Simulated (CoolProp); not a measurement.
A single-stage vapour-compression cycle with the fluid: evaporating at 239.15 K (dew point), condensing at 307.15 K (bubble point), superheat 8 K, subcooling 2 K, compressor efficiency 0.65, no pressure losses. The same conditions are run with several fluids, on thermodynamics alone (safety and materials aside).

Values from CoolProp's reference Helmholtz-energy equation of state of each fluid (R152A: Outcalt 1996; R22: Kamei 1995; R407C: Lemmon 2003; n-butane: Bücker 2006; R1234ze(E): Thol 2016; isobutene: Lemmon 2005). Blends and air are pseudo-pure fits.

| fluid | cooling COP | pressure ratio | discharge temperature (K) | refrigerating effect (kJ/kg) | volumetric capacity (kJ/m³) |
|---|---|---|---|---|---|
| R152A | 1.74 | 12.1 | 381.8 | 234 | 492 |
| R22 | 1.69 | 9.57 | 394.7 | 157 | 947 |
| R407C | … | 13.1 | 381.2 | 150 | 753 |
| n-butane | 1.75 | 13.8 | 344.6 | 273 | 180 |
| R1234ze(E) | … | … | 342.2 | 123 | … |
| isobutene | 1.76 | 13.0 | 352.3 | 278 | … |

Question: What belongs in the gaps?

Answer: 
- R407C, cooling COP: 1.46
- R1234ze(E), cooling COP: 1.64
- R1234ze(E), pressure ratio: 12.9
- R1234ze(E), volumetric capacity (kJ/m³): 350
- isobutene, volumetric capacity (kJ/m³): 237
